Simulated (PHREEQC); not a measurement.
Model water analysis in mg/kgw, 65 °C, pH 2.21: Na 1790; K 817; Ca 456; Mg 138; Cl 386; S(6) as SO4 6250; Ba 2.75; Mn(2) 0.934.

Cl is adjusted to close the charge balance.
Valence states are taken as typed.

Computed with PHREEQC (Pitzer model, pitzer.dat).

No solid was allowed to form.

Question: Estimate the ionic strength, specific conductance, density.

Answer: ionic strength 0.202 mol/kgw; specific conductance 30400 µS/cm; density 0.989 g/cm³.

Question: In which forms is S present?

Answer: SO4-2 66 %, HSO4- 34 % of the S.

Examples of supersaturated solids here: Barite. Others may be too. Constants without temperature data keep their 25 °C values here.
